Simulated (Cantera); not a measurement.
## Thermal oxidation and active oxidation of silicon: Si + H₂O + H₂

Charge: 1 mol Si, a varied amount of H₂O, 1.7 mol H₂, equilibrated at 1.00 bar.

Equilibrium computed with Cantera from the NASA thermochemical tables; the gas is ideal and each condensed phase is pure. Candidate condensed phases: H₂O, Si, SiO₂; 18 gas species. Each liquid is taken as pure. Mutual solubility and eutectic melting of coexisting phases are not modelled. The tables hold silica as quartz up to 1696 K and as liquid above; real silica turns to tridymite and cristobalite and melts near 1996 K. Gases not in the tables: Si(OH)₄. Equilibrium is a limit: real reactors are often held back by kinetics, nucleation or transport.

**Question.** Map the stable condensed phases over T = 1225, 1300, 1375, 1450, 1525, 1600, 1675, 1750, 1825, 1900, 1975 K and n(H₂O) in mol = 0.41, 0.52, 0.66, 0.84, 1.1, 1.4, 1.8, 2.2, 2.8, 3.6, 4.6.

**Answer.** 
```
T in K \ n(H₂O) in mol
         0.41 0.52 0.66 0.84  1.1  1.4  1.8  2.2  2.8  3.6  4.6
   1975     A    A    A    A    B    B    B    B    B    B    B
   1900     C    C    C    C    C    C    B    B    B    B    B
   1825     C    C    C    C    C    C    B    B    B    B    B
   1750     C    C    C    C    C    C    C    B    B    B    B
   1675     C    C    C    C    C    C    C    B    B    B    B
   1600     C    C    C    C    C    C    C    B    B    B    B
   1525     C    C    C    C    C    C    C    B    B    B    B
   1450     C    C    C    C    C    C    C    B    B    B    B
   1375     C    C    C    C    C    C    C    B    B    B    B
   1300     C    C    C    C    C    C    C    B    B    B    B
   1225     C    C    C    C    C    C    C    B    B    B    B
```
A: Si; B: SiO₂; C: Si + SiO₂.
